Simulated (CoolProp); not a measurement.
500 sccm (0 °C, 1 atm) of nitrogen bubbles through liquid acetone at 314.3 K and leaves saturated at a total pressure of 0.15 MPa (ideal gas phase). Each further row changes one setting.

Values from CoolProp's reference Helmholtz-energy equation of state, Lemmon 2006. It is a short technical equation, of lower accuracy than the large ones.

```tsv
case	vapour pressure (kPa)	mole fraction of vapour	delivery (mg/min)	delivery (sccm)	change of delivery for a bath 1 K warmer (%)
as stated	59.1	0.394	843	(withheld)	6.6
bath temperature 319.3 K	71.3	0.475	(withheld)	(withheld)	(withheld)
total pressure 0.3 MPa	59.1	0.197	(withheld)	123	4.9
```

Problem. Fill in the missing entries.

Solution. 
- as stated, delivery (sccm): 325
- bath temperature 319.3 K, delivery (mg/min): 1170
- bath temperature 319.3 K, delivery (sccm): 453
- bath temperature 319.3 K, change of delivery for a bath 1 K warmer (%): 7.3
- total pressure 0.3 MPa, delivery (mg/min): 318
